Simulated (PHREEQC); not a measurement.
Part of a PHREEQC output (ion-association model, phreeqc.dat) (species under 1e-09 mol/kgw left out):

```
Initial solution 1.

-----------------------------Solution composition------------------------------

	Elements           Molality       Moles

	Cl                2.300e-02   2.300e-02
	Cu(2)             1.900e-02   1.900e-02
	K                 2.300e-02   2.300e-02
	N(5)              3.800e-02   3.800e-02
	S(6)              2.100e-04   2.100e-04

----------------------------Description of solution----------------------------

                                       pH  =   3.457      Charge balance
                                       pe  =   4.000
    Specific Conductance (µS/cm,  25°C)  = 6776
                        Density (g/cm³)  =   1.00105
                               Volume (L)  =   1.00424
                        Activity of water  =   0.998
                 Ionic strength (mol/kgw)  =   7.934e-02
                       Mass of water (kg)  =   1.000e+00
                 Total alkalinity (eq/kg)  =  -4.200e-04
                       Temperature (°C)  =  25.00
                  Electrical balance (eq)  =   3.415e-10
 Percent error, 100*(Cat-|An|)/(Cat+|An|)  =   0.00
                               Iterations  =   7
                                  Total H  = 1.110129e+02
                                  Total O  = 5.562106e+01

----------------------------Distribution of species----------------------------

                                               Log       Log       Log    mole V
   Species          Molality    Activity  Molality  Activity     Gamma  cm³/mol

   H+              4.183e-04   3.492e-04    -3.379    -3.457    -0.078      0.00
   H2O             5.551e+01   9.982e-01     1.744    -0.001     0.000     18.07
Cl            2.300e-02
   Cl-             2.252e-02   1.763e-02    -1.647    -1.754    -0.106     18.31
   CuCl+           4.759e-04   3.738e-04    -3.323    -3.427    -0.105      0.90
   CuCl2           3.476e-06   3.540e-06    -5.459    -5.451     0.008     31.02
Cu(2)         1.900e-02
   Cu+2            1.844e-02   7.876e-03    -1.734    -2.104    -0.370    -26.01
   CuCl+           4.759e-04   3.738e-04    -3.323    -3.427    -0.105      0.90
   CuSO4           7.769e-05   7.912e-05    -4.110    -4.102     0.008     13.09
   CuCl2           3.476e-06   3.540e-06    -5.459    -5.451     0.008     31.02
   CuOH+           2.866e-07   2.251e-07    -6.543    -6.648    -0.105     (0)
   Cu2(OH)2+2      5.569e-08   2.218e-08    -7.254    -7.654    -0.400     (0)
   Cu(OH)2         1.320e-09   1.345e-09    -8.879    -8.871     0.008     (0)
K             2.300e-02
   K+              2.299e-02   1.796e-02    -1.638    -1.746    -0.107      9.21
   KSO4-           7.740e-06   6.208e-06    -5.111    -5.207    -0.096     34.34
N(5)          3.800e-02
   NO3-            3.800e-02   2.933e-02    -1.420    -1.533    -0.112     29.73
S(6)          2.100e-04
   SO4-2           1.225e-04   4.920e-05    -3.912    -4.308    -0.396     15.46
   CuSO4           7.769e-05   7.912e-05    -4.110    -4.102     0.008     13.09
   KSO4-           7.740e-06   6.208e-06    -5.111    -5.207    -0.096     34.34
   HSO4-           2.103e-06   1.671e-06    -5.677    -5.777    -0.100     40.51

------------------------------Saturation indices-------------------------------

  Phase               SI** log IAP   log K(298 K,   1 atm)

  H2(g)           -14.96    -18.06   -3.10  H2
  H2O(g)           -1.50     -0.00    1.50  H2O
  O2(g)           -53.36    -56.25   -2.89  O2
  Sylvite          -4.40     -3.50    0.90  KCl

**For a gas, SI = log10(fugacity). Fugacity = pressure * phi / 1 atm.
  For ideal gases, phi = 1.
```

Task: What share of the Cu does its main species hold, and what mean charge does dissolved Cu carry?

Result: Cu+2 holds 97 % of the Cu; over all its species the charge per Cu is 1.97.

This is a speciation only: nothing precipitates in the calculation. Rows of some solids may be left out of the saturation table. The pe isn't typed and stays at its default of 4, so the indices of metals, sulfur and redox gases mean little.
